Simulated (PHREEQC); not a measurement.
0.075 g of hydrous ferric oxide (600 m²/g; 0.2 weak and 0.005 strong sites per Fe, Dzombak-Morel constants, diffuse double layer) in 1 kg of water with 0.3 mol/kgw of an inert sodium salt and 0.0029 mmol/kgw Na2SO4 and 0.076 mmol/kgw CdCl2, at 25 °C; the pH is set by adding NaOH or the inert anion's acid. Oxygen alone is held at its pressure in air (log pO2 = -0.68). No CO2 enters from the air. No solid was allowed to form.

The series has 13 steps of pH, from 3 to 11.

Computed with PHREEQC (ion-association model, wateq4f.dat).

**Question.** Near which pH is half of the S sorbed, and on which side is more sorbed?

**Answer.** Near pH 4.5, with more sorbed at lower pH.

**Question.** Near which pH is half of the Cd sorbed, and on which side is more sorbed?

**Answer.** Near pH 7.9, with more sorbed at higher pH.

**Question.** At which pH does the surface charge pass through zero?

**Answer.** Near pH 9.4.

Along this series the solution becomes supersaturated in solids that the run did not let form, among them Cd(OH)2. The oxide is taken as insoluble; below pH 4 it would dissolve.
